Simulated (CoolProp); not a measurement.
The fluid at 293.15 K and 0.246 MPa (stagnation) flows isentropically through a choked orifice. The same conditions are run with several fluids, on thermodynamics alone (safety and materials aside).

Model: reference Helmholtz-energy equation of state of each fluid (chlorine: Thol 2021; nitrogen: Span 2000; R1234yf: Lemmon 2022; carbonyl sulfide: Lemmon 2006; propane: Lemmon 2009), in CoolProp.

**Question.** Rank chlorine, nitrogen, R1234yf, carbonyl sulfide, propane by throat to inlet pressure ratio, highest first.

**Answer.** R1234yf (0.592), propane (0.580), carbonyl sulfide (0.553), chlorine (0.539), nitrogen (0.528)

```
fluid             mass flux (kg/(m² s))  throat temperature (K)
----------------  ---------------------  ----------------------
chlorine                            907                   250.9
nitrogen                            572                   244.2
R1234yf                            1070                   279.4
carbonyl sulfide                    816                   258.8
propane                             675                   274.1
```
